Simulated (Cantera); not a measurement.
Standard-state values (1 bar) from the NASA 1993 polynomials, evaluated with Cantera. Values are per mole of reaction as written; species without (g) are pure solids or liquids, kept so even where they would boil at 1 bar.

2 NH₄Cl + 3 FeCl₂(g) → N₂(g) + 8 HCl(g) + 3 Fe

```
T (K)  ΔH° (kJ)  ΔS° (J/K)  ΔG° (kJ)  log10 K
-----  --------  ---------  --------  -------
375       312.1      676.5      58.4    -8.14
425       310.2      671.7      24.7    -3.04
475       300.6      650.7      -8.5     0.93
525           ?          ?         ?        ?
575           ?          ?         ?        ?
625           ?          ?         ?        ?
```

Task: Complete the blanks.

Result: 
- 525, ΔH° (kJ): 300.2
- 525, ΔS° (J/K): 649.9
- 525, ΔG° (kJ): -41.0
- 525, log10 K: 4.08
- 575, ΔH° (kJ): 299.4
- 575, ΔS° (J/K): 648.5
- 575, ΔG° (kJ): -73.4
- 575, log10 K: 6.67
- 625, ΔH° (kJ): 298.2
- 625, ΔS° (J/K): 646.5
- 625, ΔG° (kJ): -105.8
- 625, log10 K: 8.84
